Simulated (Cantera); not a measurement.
Source: NASA polynomial tables (part measured, part estimated), evaluated in Cantera. Values are per mole of reaction as written; species without (g) are pure solids or liquids, kept so even where they would boil at 1 bar.

2 NO(g) + 5 Hg + 3 H₂O(g) → 5 HgO + 2 NH₃(g), with ΔH° = -2.9 kJ and ΔS° = -631.2 J/K at 300 K.

### Question
How far is the shortcut ΔG° ≈ ΔH°(300 K) − T·ΔS°(300 K) from the full temperature-dependent value at 373, 473, 573, 673, 773 K?

### Answer
```csv
T (K),shortcut (kJ),full (kJ),difference (kJ),difference in log10 K
373,232.6,232.6,0.0,0.00
473,295.7,295.4,0.3,-0.03
573,358.8,357.5,1.3,-0.12
673,421.9,418.8,3.1,-0.24
773,485.0,479.1,5.9,-0.40
```
The shortcut ignores the heat-capacity change of the reaction.
